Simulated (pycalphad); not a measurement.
Source of the numbers: pycalphad with the COST 507 light-alloy database (1999); pressure 1 atm. The data set is of 1999 and partly superseded. The system is extrapolated from its subsystems; higher-order compounds may be missing. Phase fractions are per mole of atoms.

Question: Give the equilibrium state of Mg-1.243Si-2.008Mn (wt.%) at 575 K.

Answer: HCP_A3, fraction 0.969, with <0.01 Si, 0.02 Mn wt.%; MG2SI, fraction 0.017, with 36.6 Si, no Mn wt.%; MN5SI3, fraction 0.014, with 23.5 Si, 76.5 Mn wt.%.

Question: Give the equilibrium state of Mg-1.243Si-2.008Mn (wt.%) at 1075 K.

Answer: 
```
T = 1075.00 K, P = 101325 Pa, N = 1 mol of atoms
G = -53656 J/mol, H = 31446 J/mol, S = 79.17 J/(mol K)  (SER reference)
chemical potentials (J/mol): Mg -53066, Si -101155, Mn -60415
phase             fraction      x(Mg)      x(Si)      x(Mn)
LIQUID              0.9987     0.9813     0.0104     0.0082
MN5SI3              0.0013       none     0.3750     0.6250
```

Database names, with the compositions (at.%) that they take in these runs: MN5SI3: Mn 62 Si 37; MG2SI: Mg 67 Si 33. HCP_A3 is hcp. An entry "none" or "no" means that the model of the phase leaves that element out.
